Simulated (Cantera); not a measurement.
## Adiabatic ignition

An adiabatic, constant-pressure homogeneous reactor starts with 3.64 % C₂H₄, 20.2 % O₂, 76.1 % N₂, at 1175 K and 100000 Pa.

Computed with Cantera and GRI-Mech 3.0 (53 species, 325 reactions). GRI-Mech 3.0 was tuned for natural gas; its chemistry of ethylene as a main component is partial and can be far from experiment.

```tsv
t (s)	T (K)	x C₂H₄	x O₂	x N₂O	x H₂	x H	x C₂H
5.00e-6	1175	0.0364	0.202	<1e-12	1.14e-9	<1e-12	<1e-12
1.36e-5	1175	0.0364	0.202	<1e-12	3.11e-9	<1e-12	<1e-12
3.70e-5	1175	0.0364	0.202	<1e-12	8.46e-9	1.76e-12	<1e-12
0.000100	1175	0.0364	0.202	<1e-12	2.30e-8	1.35e-11	<1e-12
0.000273	1175	0.0364	0.202	<1e-12	7.33e-8	2.06e-9	<1e-12
0.000743	2160	<1e-12	0.0933	3.93e-7	0.00287	0.00385	<1e-12
0.00202	2354	<1e-12	0.0923	5.55e-7	0.000700	0.000373	<1e-12
0.00549	2357	<1e-12	0.0920	5.49e-7	0.000650	0.000332	<1e-12
0.0149	2354	<1e-12	0.0912	5.50e-7	0.000644	0.000326	<1e-12
0.0406	2349	<1e-12	0.0895	5.57e-7	0.000630	0.000313	<1e-12
0.110	2342	<1e-12	0.0877	5.76e-7	0.000615	0.000300	<1e-12
0.300	2340	<1e-12	0.0872	5.83e-7	0.000611	0.000296	<1e-12
```
x: mole fraction; the columns are a selection and need not sum to one.

time of steepest temperature rise: 0.571 ms
temperature at 0.300 s: 2340 K
equilibrium temperature: 2340 K
x(C₂H₄) at 0.300 s: <1e-12 (gas-phase equilibrium <1e-12)
x(O₂) at 0.300 s: 0.0872 (gas-phase equilibrium 0.0872)
x(N₂O) at 0.300 s: 5.83e-7 (gas-phase equilibrium 5.83e-7)
